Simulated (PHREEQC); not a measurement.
Part of a PHREEQC output (ion-association model, wateq4f.dat) (species under 1e-09 mol/kgw left out):

```
Initial solution 1.

-----------------------------Solution composition------------------------------

	Elements           Molality       Moles

	C(4)              5.400e-05   5.400e-05
	Na                9.054e-03   9.054e-03
	S(-2)             9.000e-03   9.000e-03

----------------------------Description of solution----------------------------

                                       pH  =   9.326      Charge balance
                                       pe  =   4.000
                        Activity of water  =   1.000
                 Ionic strength (mol/kgw)  =   9.062e-03
                       Mass of water (kg)  =   1.000e+00
                 Total alkalinity (eq/kg)  =   9.054e-03
                       Total CO2 (mol/kg)  =   5.400e-05
                       Temperature (°C)  =  25.00
                  Electrical balance (eq)  =  -1.925e-17
 Percent error, 100*(Cat-|An|)/(Cat+|An|)  =  -0.00
                               Iterations  =   8
                                  Total H  = 1.110215e+02
                                  Total O  = 5.550640e+01

----------------------------Distribution of species----------------------------

                                               Log       Log       Log    mole V
   Species          Molality    Activity  Molality  Activity     Gamma  cm³/mol

   OH-             2.345e-05   2.120e-05    -4.630    -4.674    -0.044     (0)
   H2O             5.551e+01   9.997e-01     1.744    -0.000     0.000     18.07
C(4)          5.400e-05
   HCO3-           4.685e-05   4.257e-05    -4.329    -4.371    -0.042     (0)
   CO3-2           6.202e-06   4.230e-06    -5.207    -5.374    -0.166     (0)
   NaCO3-          7.116e-07   6.467e-07    -6.148    -6.189    -0.042     (0)
   NaHCO3          1.961e-07   1.965e-07    -6.707    -6.707     0.001     (0)
   CO2             4.510e-08   4.519e-08    -7.346    -7.345     0.001     (0)
Na            9.054e-03
   Na+             9.053e-03   8.210e-03    -2.043    -2.086    -0.042     (0)
   NaCO3-          7.116e-07   6.467e-07    -6.148    -6.189    -0.042     (0)
   NaHCO3          1.961e-07   1.965e-07    -6.707    -6.707     0.001     (0)
S(-2)         9.000e-03
   HS-             8.964e-03   8.104e-03    -2.048    -2.091    -0.044     (0)
   H2S             3.337e-05   3.344e-05    -4.477    -4.476     0.001     (0)
   S-2             3.053e-06   2.074e-06    -5.515    -5.683    -0.168     (0)

------------------------------Saturation indices-------------------------------

  Phase               SI** log IAP   log K(298 K,   1 atm)

  CO2(g)           -5.88     -7.34   -1.47  CO2
  H2(g)           -26.65    -29.80   -3.15  H2
  H2O(g)           -1.51     -0.00    1.51  H2O
  H2S(g)           -3.48     -4.48   -1.00  H2S
  Nahcolite        -5.91     -6.46   -0.55  NaHCO3
  Natron           -8.24     -9.55   -1.31  Na2CO3:10H2O
  O2(g)           -29.88    -32.78   -2.89  O2
  Sulfur           17.34      2.32  -15.03  S
  Thermonatrite    -9.67     -9.55    0.12  Na2CO3:H2O
  Trona           -15.21    -16.00   -0.80  NaHCO3:Na2CO3:2H2O

**For a gas, SI = log10(fugacity). Fugacity = pressure * phi / 1 atm.
  For ideal gases, phi = 1.
```

**Question.** What share of the C does its main species hold, and what mean charge does dissolved C carry?

**Answer.** HCO3- holds 87 % of the C; over all its species the charge per C is -1.11.

Precipitation was switched off in this run. The polysulfide entries of wateq4f.dat were taken out for this run. Rows of some solids may be left out of the saturation table. The pe isn't typed and stays at its default of 4, so the indices of metals, sulfur and redox gases mean little.
